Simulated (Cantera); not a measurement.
Input: 1 mol SiC, 0.033 mol CO2, a varied amount of N2, held at 1225 °C and 1000 Pa.

These are equilibrium values from Cantera (NASA tables, ideal gas, pure condensed phases), not measurements of a reactor. Candidate condensed phases: C, Si, SiC, SiO2, Si2N2O, Si3N4; 34 gas species. N2 is the only nitrogen source here; it is nearly inert below about 1500 K, so the nitride shown seldom forms there in practice. Mutual solubility and eutectic melting of coexisting phases are not modelled. The numbers say what is thermodynamically allowed, not how fast it happens.

x: gas mole fraction; n: condensed amount in mol.

```json
[
 {"n(N2) (mol)": "98", "x N2": "0.999", "x CO": "0.000556", "x SiO": "1.43e-5", "x Si": "2.64e-8", "x SiN": "3.42e-9", "n SiC(s)": "0.978", "n Si2N2O(s)": "0.0101", "n Si3N4(s)": "0"},
 {"n(N2) (mol)": "120", "x N2": "1.000", "x CO": "0.000486", "x SiO": "1.37e-5", "x Si": "2.76e-8", "x SiN": "3.57e-9", "n SiC(s)": "0.975", "n Si2N2O(s)": "0.00596", "n Si3N4(s)": "0.00394"},
 {"n(N2) (mol)": "150", "x N2": "1.000", "x CO": "[?]", "x SiO": "[?]", "x Si": "2.76e-8", "x SiN": "3.57e-9", "n SiC(s)": "0.969", "n Si2N2O(s)": "0", "n Si3N4(s)": "0.00980"},
 {"n(N2) (mol)": "180", "x N2": "1.000", "x CO": "[?]", "x SiO": "[?]", "x Si": "2.76e-8", "x SiN": "3.57e-9", "n SiC(s)": "0.969", "n Si2N2O(s)": "0", "n Si3N4(s)": "0.00980"},
 {"n(N2) (mol)": "220", "x N2": "1.000", "x CO": "0.000292", "x SiO": "8.20e-6", "x Si": "2.76e-8", "x SiN": "3.57e-9", "n SiC(s)": "0.969", "n Si2N2O(s)": "0", "n Si3N4(s)": "0.00980"},
 {"n(N2) (mol)": "280", "x N2": "1.000", "x CO": "0.000229", "x SiO": "6.44e-6", "x Si": "2.76e-8", "x SiN": "3.57e-9", "n SiC(s)": "0.969", "n Si2N2O(s)": "0", "n Si3N4(s)": "0.00979"},
 {"n(N2) (mol)": "340", "x N2": "1.000", "x CO": "0.000189", "x SiO": "5.30e-6", "x Si": "2.76e-8", "x SiN": "3.57e-9", "n SiC(s)": "0.969", "n Si2N2O(s)": "0", "n Si3N4(s)": "0.00979"},
 {"n(N2) (mol)": "420", "x N2": "1.000", "x CO": "0.000153", "x SiO": "4.29e-6", "x Si": "2.76e-8", "x SiN": "3.57e-9", "n SiC(s)": "0.969", "n Si2N2O(s)": "0", "n Si3N4(s)": "0.00979"},
 {"n(N2) (mol)": "510", "x N2": "1.000", "x CO": "0.000126", "x SiO": "3.54e-6", "x Si": "2.76e-8", "x SiN": "3.57e-9", "n SiC(s)": "0.969", "n Si2N2O(s)": "0", "n Si3N4(s)": "0.00979"},
 {"n(N2) (mol)": "630", "x N2": "1.000", "x CO": "0.000102", "x SiO": "2.86e-6", "x Si": "2.76e-8", "x SiN": "3.57e-9", "n SiC(s)": "0.969", "n Si2N2O(s)": "0", "n Si3N4(s)": "0.00979"},
 {"n(N2) (mol)": "770", "x N2": "1.000", "x CO": "8.34e-5", "x SiO": "2.34e-6", "x Si": "2.76e-8", "x SiN": "3.57e-9", "n SiC(s)": "0.969", "n Si2N2O(s)": "0", "n Si3N4(s)": "0.00979"}
]
```

What belongs in the gaps?


- 180, x CO: 0.000357
- 180, x SiO: 1.00e-5
- 150, x CO: 0.000428
- 150, x SiO: 1.20e-5
